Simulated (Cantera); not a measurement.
Charge: 1 mol NF3, 0.042 mol SO2, 0.35 mol O2, equilibrated at 1175 °C and 52.0 Pa.

Cantera equilibrium calculation (NASA polynomials, part measured and part estimated; ideal gas, pure solids and liquids). Candidate condensed phases: S; 35 gas species. The tables' values for SOF2 are old estimates; treat these amounts as uncertain. Equilibrium is a limit: real reactors are often held back by kinetics, nucleation or transport.

Base state: F 0.765, N2 0.131, O2 0.0927, SO2F2 0.00664, SOF2 0.00242, SO2 0.00180, NO 0.000254, SF4 0.000111 (mole fractions); condensed: gas only.

Problem. What changes in the equilibrium state with this change: SO2 from 0.042 to 0.13 mol?

Solution. 
```
species    before     after
-------  --------  --------
F           0.765     0.737
N2          0.131     0.132
O2         0.0927    0.0965
SO2F2     0.00664    0.0206
SOF2      0.00242   0.00737
SO2       0.00180   0.00604
SF2       6.06e-6   1.81e-5
SF3       7.66e-6   2.20e-5
SF4      0.000111  0.000307
F2        6.62e-5   6.13e-5
```
The tables' values for SOF2, SF3 are old estimates; treat these amounts as uncertain.
